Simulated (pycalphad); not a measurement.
Source of the numbers: pycalphad with the COST 507 light-alloy database (1999); pressure 1 atm. No gas phase is included, though pure Mg would boil below 1377 °C. The data set is of 1999 and partly superseded. The system is extrapolated from its subsystems; higher-order compounds may be missing. Kinetics are ignored, which matters at the lower temperatures.

Question: How does the equilibrium phase assembly of Al-0.3192Si-5.209Mg-25.42Mn (wt.%) change on cooling from 1377 °C to 77 °C?

Answer: 
```json
[
 {"T (°C)": "935.4", "phases above": "liquid", "phases below": "AL11MN4 + liquid"},
 {"T (°C)": "867.6", "phases above": "AL11MN4 + liquid", "phases below": "AL11MN4 + AL4MN + liquid"},
 {"T (°C)": "860.8", "phases above": "AL11MN4 + AL4MN + liquid", "phases below": "AL11MN4 + AL4MN + ALMNSI_BETA + liquid"},
 {"T (°C)": "843.4", "phases above": "AL11MN4 + AL4MN + ALMNSI_BETA + liquid", "phases below": "AL4MN + ALMNSI_BETA + liquid"},
 {"T (°C)": "627.8", "phases above": "AL4MN + ALMNSI_BETA + liquid", "phases below": "AL4MN + AL6MN + ALMNSI_BETA + liquid"},
 {"T (°C)": "461 ± 3", "phases above": "AL4MN + AL6MN + ALMNSI_BETA + liquid", "phases below": "AL4MN + AL6MN + ALMG_GAMMA + ALMNSI_BETA"},
 {"T (°C)": "219.3", "phases above": "AL4MN + AL6MN + ALMG_GAMMA + ALMNSI_BETA", "phases below": "AL4MN + AL6MN + ALMNSI_BETA + hcp"},
 {"T (°C)": "107.8", "phases above": "AL4MN + AL6MN + ALMNSI_BETA + hcp", "phases below": "AL11MN4 + AL6MN + ALMNSI_BETA + hcp"}
]
```
Changes were sought between steps of 25 K, so a narrower field can be missed.

Database names, with the compositions (at.%) that they take in these runs: AL11MN4: Al 73 Mn 27; AL4MN: Al 80 Mn 20; ALMNSI_BETA: Al 73 Mn 23 Si 4; AL6MN: Al 86 Mn 14; ALMG_GAMMA: Mg 53-59 Al 41-47.
